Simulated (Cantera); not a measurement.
Cantera with NASA thermochemical tables; ideal gases at 1 bar, condensed phases pure. Values are per mole of reaction as written; species without (g) are pure solids or liquids, kept so even where they would boil at 1 bar. TiO: taken at fixed stoichiometry.

3 TiCl₂ + 2 OH(g) ⇌ 2 HCl(g) + Ti + 2 TiOCl₂(g), with ΔH° = 191.9 kJ and ΔS° = 416.8 J/K at 300 K.

How far is the shortcut ΔG° ≈ ΔH°(300 K) − T·ΔS°(300 K) from the full temperature-dependent value at 500, 600, 700, 800, 900, 1000 K?


```csv
T (K),shortcut (kJ),full (kJ),difference (kJ),difference in log10 K
500,-16.5,-14.1,-2.4,0.25
600,-58.2,-53.1,-5.0,0.44
700,-99.8,-91.4,-8.5,0.63
800,-141.5,-128.9,-12.7,0.83
900,-183.2,-165.7,-17.5,1.02
1000,-224.9,-201.9,-23.0,1.20
```
The shortcut ignores the heat-capacity change of the reaction.
